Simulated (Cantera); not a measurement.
Cantera with NASA thermochemical tables; ideal gases at 1 bar, condensed phases pure. Values are per mole of reaction as written; species without (g) are pure solids or liquids, kept so even where they would boil at 1 bar.

Between 300 and 475 K, where is each reaction favourable under standard conditions?
- 3 MgO + 3 I2 ⇌ O3(g) + 3 MgI2


- 3 MgO + 3 I2 ⇌ O3(g) + 3 MgI2: ΔG° is 785 kJ at 300 K and 762 kJ at 475 K; it stays positive (K < 1). ΔH° is 788 kJ and ΔS° 54 J/K at 475 K.
